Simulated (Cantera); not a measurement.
**Adiabatic ignition**

An adiabatic, constant-volume homogeneous reactor starts with C₂H₄ : O₂ : N₂ = 1 : 1.36 : 15 (molar parts), equivalence ratio 2.2, at 1775 K and 0.987 atm.

Computed with Cantera and GRI-Mech 3.0 (53 species, 325 reactions). GRI-Mech 3.0 was tuned for natural gas; its chemistry of ethylene as a main component is partial and can be far from experiment.

```json
[
 {"t (s)": "2.00e-6", "T (K)": "1775", "P (bar)": "1.000", "x C₂H₄": "0.0575", "x O₂": "0.0783", "x HO₂": "3.35e-7", "x NO₂": "<1e-12", "x CH₂O": "1.89e-7"},
 {"t (s)": "6.11e-6", "T (K)": "1774", "P (bar)": "1.000", "x C₂H₄": "0.0574", "x O₂": "0.0783", "x HO₂": "1.12e-5", "x NO₂": "<1e-12", "x CH₂O": "5.97e-6"},
 {"t (s)": "1.86e-5", "T (K)": "1967", "P (bar)": "1.15", "x C₂H₄": "0.0185", "x O₂": "0.0474", "x HO₂": "0.000279", "x NO₂": "2.21e-9", "x CH₂O": "0.000954"},
 {"t (s)": "5.69e-5", "T (K)": "2616", "P (bar)": "1.60", "x C₂H₄": "3.72e-6", "x O₂": "9.43e-6", "x HO₂": "5.08e-9", "x NO₂": "1.55e-9", "x CH₂O": "9.12e-6"},
 {"t (s)": "0.000174", "T (K)": "2616", "P (bar)": "1.61", "x C₂H₄": "4.00e-7", "x O₂": "3.09e-6", "x HO₂": "2.44e-9", "x NO₂": "2.15e-9", "x CH₂O": "2.14e-6"},
 {"t (s)": "0.000530", "T (K)": "2605", "P (bar)": "1.61", "x C₂H₄": "1.27e-10", "x O₂": "4.15e-6", "x HO₂": "3.02e-9", "x NO₂": "3.49e-9", "x CH₂O": "1.28e-8"},
 {"t (s)": "0.00162", "T (K)": "2587", "P (bar)": "1.60", "x C₂H₄": "<1e-12", "x O₂": "8.36e-6", "x HO₂": "5.43e-9", "x NO₂": "2.91e-9", "x CH₂O": "4.52e-9"},
 {"t (s)": "0.00494", "T (K)": "2587", "P (bar)": "1.60", "x C₂H₄": "<1e-12", "x O₂": "9.26e-6", "x HO₂": "5.95e-9", "x NO₂": "1.58e-9", "x CH₂O": "4.44e-9"},
 {"t (s)": "0.0151", "T (K)": "2588", "P (bar)": "1.60", "x C₂H₄": "<1e-12", "x O₂": "9.32e-6", "x HO₂": "5.98e-9", "x NO₂": "1.23e-9", "x CH₂O": "4.44e-9"},
 {"t (s)": "0.0461", "T (K)": "2588", "P (bar)": "1.60", "x C₂H₄": "<1e-12", "x O₂": "9.32e-6", "x HO₂": "5.98e-9", "x NO₂": "1.22e-9", "x CH₂O": "4.44e-9"},
 {"t (s)": "0.141", "T (K)": "2588", "P (bar)": "1.60", "x C₂H₄": "<1e-12", "x O₂": "9.32e-6", "x HO₂": "5.98e-9", "x NO₂": "1.22e-9", "x CH₂O": "4.44e-9"},
 {"t (s)": "0.429", "T (K)": "2588", "P (bar)": "1.60", "x C₂H₄": "<1e-12", "x O₂": "9.32e-6", "x HO₂": "5.98e-9", "x NO₂": "1.22e-9", "x CH₂O": "4.44e-9"},
 {"t (s)": "1.31", "T (K)": "2588", "P (bar)": "1.60", "x C₂H₄": "<1e-12", "x O₂": "9.32e-6", "x HO₂": "5.98e-9", "x NO₂": "1.22e-9", "x CH₂O": "4.44e-9"},
 {"t (s)": "4.00", "T (K)": "2588", "P (bar)": "1.60", "x C₂H₄": "<1e-12", "x O₂": "9.32e-6", "x HO₂": "5.98e-9", "x NO₂": "1.22e-9", "x CH₂O": "4.44e-9"}
]
```
x: mole fraction; the columns are a selection and need not sum to one.

```json
{
  "time_of_steepest_temperature_rise": "22.8 µs",
  "temperature at 4.00 s": "2588 K",
  "equilibrium_temperature": "2588 K",
  "x(C₂H₄) at 4.00 s": "<1e-12 (gas-phase equilibrium <1e-12)",
  "x(O₂) at 4.00 s": "9.32e-6 (gas-phase equilibrium 9.32e-6)",
  "x(HO₂) at 4.00 s": "5.98e-9 (gas-phase equilibrium 5.98e-9)"
}
```
